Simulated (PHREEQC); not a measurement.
Solution (25 °C): 0.0034 mol/kgw H2SO4, 0.0004 mol/kgw CuSO4 and 0.0017 mol/kgw MgCl2. Closed to the air; pH follows from the charge balance.

The numbers come from PHREEQC with the ion-association model, phreeqc.dat.

Each row changes one thing in this solution. Precipitation was switched off in this run.

```json
[
 {"case": "as made", "pH": "2.27", "ionic strength (mol/kgw)": "0.0135", "SO4-2 (mol/kgw)": "0.00249", "HSO4- (mol/kgw)": "0.000915", "Cu+2 (mol/kgw)": "0.000330", "CuSO4 (mol/kgw)": "6.79e-5"},
 {"case": "temperature from 25 to 55 °C", "pH": "2.31", "ionic strength (mol/kgw)": "0.0121", "SO4-2 (mol/kgw)": "0.00193", "HSO4- (mol/kgw)": "0.00135", "Cu+2 (mol/kgw)": "0.000330", "CuSO4 (mol/kgw)": "6.29e-5"},
 {"case": "MgCl2 replaced by SrCl2 at the same molality", "pH": "2.27", "ionic strength (mol/kgw)": "0.0137", "SO4-2 (mol/kgw)": "0.00253", "HSO4- (mol/kgw)": "0.000924", "Cu+2 (mol/kgw)": "0.000330", "CuSO4 (mol/kgw)": "6.84e-5"},
 {"case": "CuSO4 from 0.0004 to 0.004 mol/kgw", "pH": "2.32", "ionic strength (mol/kgw)": "0.0230", "SO4-2 (mol/kgw)": "0.00462", "HSO4- (mol/kgw)": "?", "Cu+2 (mol/kgw)": "0.00305", "CuSO4 (mol/kgw)": "0.000934"},
 {"case": "H2SO4 from 0.0034 to 0.017 mol/kgw", "pH": "1.67", "ionic strength (mol/kgw)": "0.0365", "SO4-2 (mol/kgw)": "0.00745", "HSO4- (mol/kgw)": "?", "Cu+2 (mol/kgw)": "0.000286", "CuSO4 (mol/kgw)": "0.000113"},
 {"case": "0.0039 mol/kgw Fe(NO3)3 added", "pH": "2.21", "ionic strength (mol/kgw)": "0.0241", "SO4-2 (mol/kgw)": "0.000994", "HSO4- (mol/kgw)": "0.000389", "Cu+2 (mol/kgw)": "?", "CuSO4 (mol/kgw)": "2.41e-5"},
 {"case": "diluted 5-fold with water", "pH": "2.91", "ionic strength (mol/kgw)": "0.00311", "SO4-2 (mol/kgw)": "0.000659", "HSO4- (mol/kgw)": "?", "Cu+2 (mol/kgw)": "7.37e-5", "CuSO4 (mol/kgw)": "6.16e-6"},
 {"case": "diluted 10-fold with water", "pH": "3.20", "ionic strength (mol/kgw)": "0.00161", "SO4-2 (mol/kgw)": "0.000350", "HSO4- (mol/kgw)": "1.89e-5", "Cu+2 (mol/kgw)": "3.81e-5", "CuSO4 (mol/kgw)": "1.91e-6"},
 {"case": "MgCl2 replaced by (CH3)4NCl at the same molality", "pH": "2.28", "ionic strength (mol/kgw)": "?", "SO4-2 (mol/kgw)": "0.00271", "HSO4- (mol/kgw)": "0.00101", "Cu+2 (mol/kgw)": "0.000322", "CuSO4 (mol/kgw)": "7.71e-5"}
]
```

Q: What belongs in the gaps?

A: 
- CuSO4 from 0.0004 to 0.004 mol/kgw, HSO4- (mol/kgw): 0.00140
- H2SO4 from 0.0034 to 0.017 mol/kgw, HSO4- (mol/kgw): 0.00930
- 0.0039 mol/kgw Fe(NO3)3 added, Cu+2 (mol/kgw): 0.000374
- diluted 5-fold with water, HSO4- (mol/kgw): 6.55e-5
- MgCl2 replaced by (CH3)4NCl at the same molality, ionic strength (mol/kgw): 0.0112

Some of these states are supersaturated (in Celestite, Hematite (slow to form), Goethite (slow to form), for instance). Away from 25 °C the constants follow the database's enthalpies or fits; those with neither stay at their 25 °C values.
